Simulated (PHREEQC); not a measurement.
Part of a PHREEQC output (ion-association model, wateq4f.dat) (species under 1e-09 mol/kgw left out):

```
Initial solution 1.

-----------------------------Solution composition------------------------------

	Elements           Molality       Moles

	Cl                5.600e-02   5.600e-02
	F                 1.700e-03   1.700e-03
	Na                5.702e-02   5.702e-02
	S(6)              5.100e-04   5.100e-04

----------------------------Description of solution----------------------------

                                       pH  =   3.123      Charge balance
                                       pe  =   4.000
                        Activity of water  =   0.998
                 Ionic strength (mol/kgw)  =   5.827e-02
                       Mass of water (kg)  =   1.000e+00
                 Total alkalinity (eq/kg)  =  -1.700e-03
                       Temperature (°C)  =  25.00
                  Electrical balance (eq)  =  -8.307e-16
 Percent error, 100*(Cat-|An|)/(Cat+|An|)  =  -0.00
                               Iterations  =   7
                                  Total H  = 1.110141e+02
                                  Total O  = 5.550826e+01

----------------------------Distribution of species----------------------------

                                               Log       Log       Log    mole V
   Species          Molality    Activity  Molality  Activity     Gamma  cm³/mol

   H+              8.880e-04   7.526e-04    -3.052    -3.123    -0.072      0.00
   H2O             5.551e+01   9.980e-01     1.744    -0.001     0.000     18.07
Cl            5.600e-02
   Cl-             5.600e-02   4.495e-02    -1.252    -1.347    -0.095     (0)
F             1.700e-03
   F-              8.841e-04   7.081e-04    -3.054    -3.150    -0.096     (0)
   HF              7.886e-04   7.992e-04    -3.103    -3.097     0.006     (0)
   NaF             1.865e-05   1.890e-05    -4.729    -4.724     0.006     (0)
   HF2-            2.711e-06   2.172e-06    -5.567    -5.663    -0.096     (0)
   H2F2            1.642e-06   1.665e-06    -5.784    -5.779     0.006     (0)
Na            5.702e-02
   Na+             5.695e-02   4.638e-02    -1.245    -1.334    -0.089     (0)
   NaSO4-          5.481e-05   4.494e-05    -4.261    -4.347    -0.086     (0)
   NaF             1.865e-05   1.890e-05    -4.729    -4.724     0.006     (0)
S(6)          5.100e-04
   SO4-2           4.378e-04   1.933e-04    -3.359    -3.714    -0.355     (0)
   NaSO4-          5.481e-05   4.494e-05    -4.261    -4.347    -0.086     (0)
   HSO4-           1.743e-05   1.414e-05    -4.759    -4.849    -0.091     (0)

------------------------------Saturation indices-------------------------------

  Phase               SI** log IAP   log K(298 K,   1 atm)

  H2(g)           -14.25    -17.40   -3.15  H2
  H2O(g)           -1.51     -0.00    1.51  H2O
  Halite           -4.26     -2.68    1.58  NaCl
  Mirabilite       -5.28     -6.39   -1.11  Na2SO4:10H2O
  O2(g)           -54.70    -57.59   -2.89  O2
  Thenardite       -6.20     -6.38   -0.18  Na2SO4

**For a gas, SI = log10(fugacity). Fugacity = pressure * phi / 1 atm.
  For ideal gases, phi = 1.
```

### Question
What share of the S does its main species hold, and what mean charge does dissolved S carry?

### Answer
SO4-2 holds 86 % of the S; over all its species the charge per S is -1.86.

This is a speciation only: nothing precipitates in the calculation. Rows of some solids may be left out of the saturation table. The pe isn't typed and stays at its default of 4, so the indices of metals, sulfur and redox gases mean little.
